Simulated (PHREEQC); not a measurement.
0.07 mol of Quartz (SiO2) reacts with 1 kg of water at 60 °C by the database's rate law, with 0.73 m² per mol, salt factor 1. O2 is buffered at 0.21 atm. CO2 is held at log p = -2.5 (atm). Precipitation was switched off in this run.

Base run: PHREEQC, ion-association model, phreeqc.dat. Each further column changes one thing. The table gives dissolved Si (mol/kgw).

```csv
time (s),base,surface area ten times larger,temperature from 60 to 75 °C
20000,9.41e-10,9.41e-9,3.82e-9
31700,1.49e-9,1.49e-8,6.05e-9
79600,3.75e-9,3.75e-8,1.52e-8
126000,5.93e-9,5.93e-8,2.40e-8
200000,9.41e-9,9.41e-8,3.82e-8
502000,2.36e-8,2.36e-7,9.57e-8
796000,3.75e-8,3.74e-7,1.52e-7
2000000,9.41e-8,9.39e-7,3.81e-7
3170000,1.49e-7,1.49e-6,6.04e-7
5020000,2.36e-7,2.35e-6,9.56e-7
1.26e7,5.92e-7,5.87e-6,2.40e-6
2.00e7,9.39e-7,9.26e-6,3.80e-6
```

Constants without temperature data keep their 25 °C values here.
